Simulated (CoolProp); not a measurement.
The fluid at 486.52 K and 7.94 MPa (stagnation) flows isentropically through a choked orifice. The same conditions are run with several fluids, on thermodynamics alone (safety and materials aside).

The numbers come from the reference Helmholtz-energy equation of state of each fluid (c-C4F8 (RC318): Platzer 1990; R404A: Lemmon 2003; nitrogen: Span 2000; R123: Younglove 1994; isopentane: Lemmon 2006) in CoolProp. The equations of Platzer and Polt are older, rougher fits. Blends and air are pseudo-pure fits.

Q: Rank c-C4F8 (RC318), R404A, nitrogen, R123, isopentane by throat to inlet pressure ratio, highest first.

A: c-C4F8 (RC318) (0.635), R404A (0.603), R123 (0.569), isopentane (0.553), nitrogen (0.520)

| fluid | mass flux (kg/(m² s)) | throat temperature (K) |
|---|---|---|
| c-C4F8 (RC318) | 41400 | 469.8 |
| R404A | 26600 | 461.2 |
| nitrogen | 14300 | 403.4 |
| R123 | 61300 | 468.3 |
| isopentane | 43100 | 473.5 |
